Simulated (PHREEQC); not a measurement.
A solution holds 21 mmol/kgw Na2SO4 and 1.6 mmol/kgw H4SiO4, at 25 °C. Closed to the air; pH follows from the charge balance.

The numbers come from PHREEQC with the Pitzer model, pitzer.dat.

Task: Give the saturation index SI = log(IAP/K) of SiO2(a) (SiO2), Mirabilite (Na2SO4:10H2O), Thenardite (Na2SO4), before anything precipitates. Which could form?

Result: SiO2(a) -0.13; Mirabilite -3.79; Thenardite -4.73. All of them are undersaturated. (pH 6.43.)

A positive SI says that a solid can form, not how fast.
